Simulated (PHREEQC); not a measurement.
Dissolve 38 mmol/kgw H3AsO4, 0.18 mmol/kgw NaHCO3 and 0.43 mmol/kgw FeCl3 at 25 °C. Closed to the air; pH follows from the charge balance.

Model: ion-association model, wateq4f.dat, run in PHREEQC.

```
quantity                      before    after
---------------------------  -------  -------
ionic strength (mol/kgw)      0.0150  0.00924
H3AsO4 (mol/kgw)              0.0253   0.0109
H2AsO4- (mol/kgw)             0.0127  0.00812
HAsO4-2 (mol/kgw)            1.12e-7  1.02e-7
HCO3- (mol/kgw)              7.96e-9  5.94e-9
SI of Nahcolite (NaHCO3)      -11.40   -11.81
SI of Natron (Na2CO3:10H2O)   -22.82   -23.34
```

Problem. Name the change that produced these shifts.
A) temperature from 25 to 15 °C
B) diluted 2-fold with water
C) diluted 5-fold with water
D) FeCl3 from 0.00043 to 0.00215 mol/kgw
E) FeCl3 left out

Solution. B, diluted 2-fold with water

This is a speciation only: nothing precipitates in the calculation. Some of these states are supersaturated (in Hematite (slow to form), Goethite (slow to form), for instance). The database's scorodite may be far more soluble than the real mineral, and it has no iron arsenate complexes; the constant wasn't checked at its source.
